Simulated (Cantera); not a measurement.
Predominance diagram of Cr at 1100 K against the partial pressures of O₂ and N₂ (log10, bar). Cantera with NASA thermochemical tables; ideal gases at 1 bar, condensed phases pure. Candidates: Cr(s), CrN(s), Cr₂N(s), Cr₂O₃(s). Only these pure phases compete in this equilibrium. 

```
log p(N₂) \ log p(O₂)
        columns: -40, -37.8, -35.7, -33.5, -31.4, -29.2, -27.1, -24.9, -22.7, -20.6, -18.4, -16.3, -14.1, -11.9, -9.8, -7.6, -5.5, -3.3, -1.2, 1
      1  A A A A A A A A B B B B B B B B B B B B
   -1.6  A A A A A A A B B B B B B B B B B B B B
   -4.1  C C C C C C C B B B B B B B B B B B B B
   -6.7  D D D D D D D B B B B B B B B B B B B B
   -9.2  D D D D D D D B B B B B B B B B B B B B
  -11.8  D D D D D D D B B B B B B B B B B B B B
  -14.3  D D D D D D D B B B B B B B B B B B B B
  -16.9  D D D D D D D B B B B B B B B B B B B B
  -19.4  D D D D D D D B B B B B B B B B B B B B
    -22  D D D D D D D B B B B B B B B B B B B B
```

A: CrN(s); B: Cr₂O₃(s); C: Cr₂N(s); D: Cr(s).
